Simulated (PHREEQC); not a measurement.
Part of a PHREEQC output (ion-association model, wateq4f.dat) (species under 1e-09 mol/kgw left out):

```
Initial solution 1.

-----------------------------Solution composition------------------------------

	Elements           Molality       Moles

	N(5)              7.800e-03   7.800e-03
	Na                8.800e-05   8.800e-05
	Pb                3.900e-03   3.900e-03
	S(6)              4.400e-05   4.400e-05

----------------------------Description of solution----------------------------

                                       pH  =   5.142      Charge balance
                                       pe  =   4.000
                        Activity of water  =   1.000
                 Ionic strength (mol/kgw)  =   1.122e-02
                       Mass of water (kg)  =   1.000e+00
                 Total alkalinity (eq/kg)  =   1.414e-13
                       Temperature (°C)  =  25.00
                  Electrical balance (eq)  =   1.705e-12
 Percent error, 100*(Cat-|An|)/(Cat+|An|)  =   0.00
                               Iterations  =   7
                                  Total H  = 1.110124e+02
                                  Total O  = 5.552980e+01

----------------------------Distribution of species----------------------------

                                               Log       Log       Log    mole V
   Species          Molality    Activity  Molality  Activity     Gamma  cm³/mol

   H+              7.923e-06   7.207e-06    -5.101    -5.142    -0.041      0.00
   OH-             1.552e-09   1.389e-09    -8.809    -8.857    -0.048     (0)
   H2O             5.551e+01   9.998e-01     1.744    -0.000     0.000     18.07
N(5)          7.800e-03
   NO3-            7.540e-03   6.737e-03    -2.123    -2.172    -0.049     (0)
   PbNO3+          2.598e-04   2.331e-04    -3.585    -3.632    -0.047     (0)
Na            8.800e-05
   Na+             8.799e-05   7.904e-05    -4.056    -4.102    -0.047     (0)
   NaSO4-          6.808e-09   6.131e-09    -8.167    -8.212    -0.045     (0)
Pb            3.900e-03
   Pb+2            3.611e-03   2.339e-03    -2.442    -2.631    -0.189     (0)
   PbNO3+          2.598e-04   2.331e-04    -3.585    -3.632    -0.047     (0)
   PbSO4           2.031e-05   2.036e-05    -4.692    -4.691     0.001     (0)
   PbOH+           7.053e-06   6.327e-06    -5.152    -5.199    -0.047     (0)
   Pb2OH+3         8.802e-07   3.314e-07    -6.055    -6.480    -0.424     (0)
   Pb(SO4)2-2      2.552e-09   1.653e-09    -8.593    -8.782    -0.189     (0)
S(6)          4.400e-05
   SO4-2           2.367e-05   1.548e-05    -4.626    -4.810    -0.185     (0)
   PbSO4           2.031e-05   2.036e-05    -4.692    -4.691     0.001     (0)
   HSO4-           1.208e-08   1.084e-08    -7.918    -7.965    -0.047     (0)
   NaSO4-          6.808e-09   6.131e-09    -8.167    -8.212    -0.045     (0)
   Pb(SO4)2-2      2.552e-09   1.653e-09    -8.593    -8.782    -0.189     (0)

------------------------------Saturation indices-------------------------------

  Phase               SI** log IAP   log K(298 K,   1 atm)

  Anglesite         0.35     -7.44   -7.79  PbSO4
  H2(g)           -18.28    -21.43   -3.15  H2
  H2O(g)           -1.51     -0.00    1.51  H2O
  Larnakite         0.49      0.21   -0.28  PbO:PbSO4
  Litharge         -5.07      7.65   12.72  PbO
  Massicot         -5.26      7.65   12.91  PbO
  Minium          -32.45     41.24   73.69  Pb3O4
  Mirabilite      -11.90    -13.02   -1.11  Na2SO4:10H2O
  O2(g)           -46.62    -49.51   -2.89  O2
  Pb(OH)2          -0.50      7.65    8.15  Pb(OH)2
  Pb2O(OH)2       -10.89     15.31   26.20  PbO:Pb(OH)2
  Pb2O3           -27.45     33.59   61.04  Pb2O3
  Pb3O2SO4         -2.53      7.87   10.40  PbSO4:2PbO
  Pb4(OH)6SO4      -5.58     15.52   21.10  Pb4(OH)6SO4
  Pb4O3SO4         -6.58     15.52   22.10  PbSO4:3PbO
  PbMetal         -14.90    -10.63    4.27  Pb
  PbO:0.3H2O       -5.33      7.65   12.98  PbO:0.33H2O
  Plattnerite     -23.36     25.94   49.30  PbO2
  Thenardite      -12.84    -13.01   -0.18  Na2SO4

**For a gas, SI = log10(fugacity). Fugacity = pressure * phi / 1 atm.
  For ideal gases, phi = 1.
```

Task: What share of the S does its main species hold, and what mean charge does dissolved S carry?

Result: SO4-2 holds 54 % of the S; over all its species the charge per S is -1.08.

No solid was allowed to form. The solution is supersaturated, for example in Larnakite, Anglesite, so a real one may precipitate; this is no full list. Complexes and solids missing from the database can't appear. Rows of some solids may be left out of the saturation table. The pe isn't typed and stays at its default of 4, so the indices of metals, sulfur and redox gases mean little.
